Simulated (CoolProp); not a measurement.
A single-stage vapour-compression cycle with the fluid: evaporating at 261.15 K (dew point), condensing at 284.15 K (bubble point), superheat 8 K, subcooling 5 K, compressor efficiency 0.9, no pressure losses. The same conditions are run with several fluids, on thermodynamics alone (safety and materials aside).

Values from CoolProp's reference Helmholtz-energy equation of state of each fluid (isopentane: Lemmon 2006; R407C: Lemmon 2003; CF3OCH3 (HFE-143m): Akasaka 2012; R124: de Vries 1995; cis-2-butene: Lemmon 2005; R1336mzz(E): Akasaka 2023). Blends and air are pseudo-pure fits.

```
fluid               cooling COP  pressure ratio  discharge temperature (K)  refrigerating effect (kJ/kg)  volumetric capacity (kJ/m³)
------------------  -----------  --------------  -------------------------  ----------------------------  ---------------------------
isopentane                 9.81      (withheld)                 (withheld)                           346                   (withheld)
R407C                      7.28            2.70                      310.8                           202                         2480
CF3OCH3 (HFE-143m)         9.60            2.28                      295.8                    (withheld)                   (withheld)
R124                       9.67            2.40                      294.5                           152                   (withheld)
cis-2-butene               9.74            2.49                      300.8                           402                          550
R1336mzz(E)          (withheld)            2.74                      290.2                           148                          465
```

What belongs in the gaps?


- isopentane, pressure ratio: 2.72
- isopentane, discharge temperature (K): 292.7
- isopentane, volumetric capacity (kJ/m³): 225
- CF3OCH3 (HFE-143m), refrigerating effect (kJ/kg): 189
- CF3OCH3 (HFE-143m), volumetric capacity (kJ/m³): 1470
- R124, volumetric capacity (kJ/m³): 976
- R1336mzz(E), cooling COP: 9.69
